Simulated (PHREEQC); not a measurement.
PHREEQC input (ion-association model, wateq4f.dat):

```
SOLUTION 1
  temp 25
  units mol/kgw
  pH 7 charge
  K 0.089
  C(4) 0.02
END
```

Output:

```
Initial solution 1.

-----------------------------Solution composition------------------------------

	Elements           Molality       Moles

	C(4)              2.000e-02   2.000e-02
	K                 8.900e-02   8.900e-02

----------------------------Description of solution----------------------------

                                       pH  =  12.569      Charge balance
                                       pe  =   4.000
                        Activity of water  =   0.997
                 Ionic strength (mol/kgw)  =   1.089e-01
                       Mass of water (kg)  =   1.000e+00
                 Total alkalinity (eq/kg)  =   8.900e-02
                       Total CO2 (mol/kg)  =   2.000e-02
                       Temperature (°C)  =  25.00
                  Electrical balance (eq)  =  -7.887e-10
 Percent error, 100*(Cat-|An|)/(Cat+|An|)  =  -0.00
                               Iterations  =   9
                                  Total H  = 1.110615e+02
                                  Total O  = 5.561527e+01

----------------------------Distribution of species----------------------------

                                               Log       Log       Log    mole V
   Species          Molality    Activity  Molality  Activity     Gamma  cm³/mol

   OH-             4.906e-02   3.704e-02    -1.309    -1.431    -0.122     (0)
   H+              3.280e-13   2.696e-13   -12.484   -12.569    -0.085      0.00
   H2O             5.551e+01   9.973e-01     1.744    -0.001     0.000     18.07
C(4)          2.000e-02
   CO3-2           1.994e-02   7.501e-03    -1.700    -2.125    -0.425     (0)
   HCO3-           5.506e-05   4.312e-05    -4.259    -4.365    -0.106     (0)
   CO2             2.555e-11   2.620e-11   -10.593   -10.582     0.011     (0)
H(0)          1.003e-36
   H2              5.017e-37   5.144e-37   -36.300   -36.289     0.011     (0)
K             8.900e-02
   K+              8.900e-02   6.745e-02    -1.051    -1.171    -0.120     (0)
O(0)          3.056e-20
   O2              1.528e-20   1.567e-20   -19.816   -19.805     0.011     (0)

------------------------------Saturation indices-------------------------------

  Phase               SI** log IAP   log K(298 K,   1 atm)

  CO2(g)           -9.11    -10.58   -1.47  CO2
  H2(g)           -33.14    -36.29   -3.15  H2
  H2O(g)           -1.51     -0.00    1.51  H2O
  O2(g)           -16.91    -19.80   -2.89  O2

**For a gas, SI = log10(fugacity). Fugacity = pressure * phi / 1 atm.
  For ideal gases, phi = 1.
```

Precipitation was switched off in this run. Rows of some solids may be left out of the saturation table. The pe isn't typed and stays at its default of 4, so the indices of metals, sulfur and redox gases mean little.
